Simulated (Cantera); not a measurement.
Input (Python, Cantera) and output of one run.

```python
import numpy as np
import cantera as ct

gas_names = [...]  # 139 gases of nasa_gas.yaml made of C, H, N, O, Ti
cond_names = """
    C(gr) C6H6(L) C7H8(L) C8H18(L),n-octa H2O(s) H2O(L) Ti(a) Ti(b) Ti(L) TiC(s) TiC(L) TiN(s) TiN(L)
    TiO(a) TiO(b) TiO(L) TiO2(ru) TiO2(L) Ti2O3(a) Ti2O3(b) Ti2O3(L) Ti3O5(a) Ti3O5(b) Ti3O5(L) Ti4O7(s)
    Ti4O7(L)
""".split()


# ... load() reads the species with a 1 bar reference pressure and builds the phases ...
atoms = {
    'Ti': {'Ti': 1},
    'CO': {'C': 1, 'O': 1},
    'NH3': {'N': 1, 'H': 3},
}
top_T = {'C(gr)': 4500}  # K; cautious upper limits of use, not melting points


# ... equilibrate(T, P, feed) seeds the gas with the atoms and calls Mixture.equilibrate('TP', solver="vcs", rtol=1e-11, max_steps=5000) ...
results = []
feed = {'Ti': 1, 'CO': 2.8, 'NH3': 3.6}  # mol
T = 1725  # K
for P in [10, 61, 370, 2200, 13000, 82000, 500000, 3000000]:
    mix = equilibrate(T, P, feed)
    results.append((T, P, feed, dict(zip(mix.species_names, mix.species_moles))))
    x = sorted(zip(gas.X, gas.species_names), reverse=True)
    print(f"T = {T:g} K  P = {P:g} Pa  gas = {mix.phase_moles(0):.4g} mol")
    print("   x: " + "  ".join(f"{s} {v:.3e}" for v, s in x if v > 0.0001))
    print("   condensed (mol): " + ("  ".join(f"{mix.phase(i).name} {mix.phase_moles(i):.4g}"
          for i in range(1, mix.n_phases) if mix.phase_moles(i) > 1e-12) or "none"))
```

It prints:

```
T = 1725 K  P = 10 Pa  gas = 9.566 mol
   x: H2 5.575e-01  CO 2.927e-01  N2 1.359e-01  H 1.387e-02
   condensed (mol): TiN(s) 1
T = 1725 K  P = 61 Pa  gas = 9.527 mol
   x: H2 5.640e-01  CO 2.939e-01  N2 1.365e-01  H 5.647e-03
   condensed (mol): TiN(s) 1
T = 1725 K  P = 370 Pa  gas = 9.511 mol
   x: H2 5.666e-01  CO 2.944e-01  N2 1.367e-01  H 2.298e-03
   condensed (mol): TiN(s) 1
T = 1725 K  P = 2200 Pa  gas = 9.504 mol
   x: H2 5.676e-01  CO 2.946e-01  N2 1.368e-01  H 9.434e-04
   condensed (mol): TiN(s) 1
T = 1725 K  P = 13000 Pa  gas = 9.501 mol
   x: H2 5.680e-01  CO 2.946e-01  N2 1.368e-01  H 3.882e-04  HCN 1.067e-04  H2O 1.001e-04
   condensed (mol): TiN(s) 1
T = 1725 K  P = 82000 Pa  gas = 9.497 mol
   x: H2 5.680e-01  CO 2.945e-01  N2 1.368e-01  H2O 2.740e-04  HCN 2.459e-04  H 1.546e-04
   condensed (mol): TiN(s) 1
T = 1725 K  P = 500000 Pa  gas = 9.484 mol
   x: H2 5.669e-01  CO 2.940e-01  N2 1.368e-01  H2O 9.344e-04  CH4 6.021e-04  HCN 4.379e-04  CO2 1.377e-04
   condensed (mol): TiN(s) 1
T = 1725 K  P = 3e+06 Pa  gas = 9.348 mol
   x: H2 5.575e-01  CO 2.894e-01  N2 1.406e-01  CH4 8.500e-03  H2O 2.231e-03  HCN 1.071e-03  CO2 3.291e-04  NH3 1.609e-04
   condensed (mol): TiN(s) 0.9596  Ti3O5(b) 0.01348
```

Equilibrium computed with Cantera from the NASA thermochemical tables; the gas is ideal and each condensed phase is pure. Mutual solubility and eutectic melting of coexisting phases are not modelled. TiN: taken at fixed stoichiometry.
